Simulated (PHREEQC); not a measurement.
Part of a PHREEQC output (ion-association model, phreeqc.dat) (species under 1e-09 mol/kgw left out):

```
Initial solution 1.

-----------------------------Solution composition------------------------------

	Elements           Molality       Moles

	Cl                9.400e-03   9.400e-03
	Mg                4.700e-03   4.700e-03
	Na                2.400e-04   2.400e-04
	P                 1.200e-04   1.200e-04

----------------------------Description of solution----------------------------

                                       pH  =   7.790      Charge balance
                                       pe  =   4.000
    Specific Conductance (µS/cm,  20°C)  = 970
                        Density (g/cm³)  =   0.99860
                               Volume (L)  =   1.00187
                        Activity of water  =   1.000
                 Ionic strength (mol/kgw)  =   1.419e-02
                       Mass of water (kg)  =   1.000e+00
                 Total alkalinity (eq/kg)  =   1.200e-04
                       Temperature (°C)  =  20.00
                  Electrical balance (eq)  =   4.863e-13
 Percent error, 100*(Cat-|An|)/(Cat+|An|)  =   0.00
                               Iterations  =   9
                                  Total H  = 1.110126e+02
                                  Total O  = 5.550670e+01

----------------------------Distribution of species----------------------------

                                               Log       Log       Log    mole V
   Species          Molality    Activity  Molality  Activity     Gamma  cm³/mol

   OH-             4.767e-07   4.220e-07    -6.322    -6.375    -0.053     -4.24
   H+              1.797e-08   1.622e-08    -7.745    -7.790    -0.045      0.00
   H2O             5.551e+01   9.998e-01     1.744    -0.000     0.000     18.05
Cl            9.400e-03
   Cl-             9.400e-03   8.329e-03    -2.027    -2.079    -0.053     17.99
Mg            4.700e-03
   Mg+2            4.634e-03   2.954e-03    -2.334    -2.530    -0.196    -21.38
   MgHPO4          5.672e-05   5.691e-05    -4.246    -4.245     0.001     (0)
   MgPO4-          8.438e-06   7.525e-06    -5.074    -5.124    -0.050     (0)
   MgH2PO4+        7.517e-07   6.704e-07    -6.124    -6.174    -0.050     (0)
   MgOH+           4.665e-07   4.177e-07    -6.331    -6.379    -0.048     (0)
Na            2.400e-04
   Na+             2.400e-04   2.135e-04    -3.620    -3.671    -0.051     -1.63
   NaHPO4-         1.334e-08   1.190e-08    -7.875    -7.925    -0.050     34.56
P             1.200e-04
   MgHPO4          5.672e-05   5.691e-05    -4.246    -4.245     0.001     (0)
   HPO4-2          4.546e-05   2.858e-05    -4.342    -4.544    -0.202      7.17
   H2PO4-          8.614e-06   7.681e-06    -5.065    -5.115    -0.050     33.41
   MgPO4-          8.438e-06   7.525e-06    -5.074    -5.124    -0.050     (0)
   MgH2PO4+        7.517e-07   6.704e-07    -6.124    -6.174    -0.050     (0)
   NaHPO4-         1.334e-08   1.190e-08    -7.875    -7.925    -0.050     34.56
   PO4-3           2.113e-09   7.176e-10    -8.675    -9.144    -0.469    -22.11

------------------------------Saturation indices-------------------------------

  Phase               SI** log IAP   log K(293 K,   1 atm)

  H2(g)           -23.62    -26.71   -3.09  H2
  H2O(g)           -1.63     -0.00    1.63  H2O
  Halite           -7.32     -5.75    1.57  NaCl
  O2(g)           -37.75    -40.61   -2.85  O2

**For a gas, SI = log10(fugacity). Fugacity = pressure * phi / 1 atm.
  For ideal gases, phi = 1.
```

### Question
What share of the P does its main species hold, and what mean charge does dissolved P carry?

### Answer
MgHPO4 holds 47 % of the P; over all its species the charge per P is -0.89.

No solid was allowed to form. Complexes and solids missing from the database can't appear. Rows of some solids may be left out of the saturation table. The pe isn't typed and stays at its default of 4, so the indices of metals, sulfur and redox gases mean little.
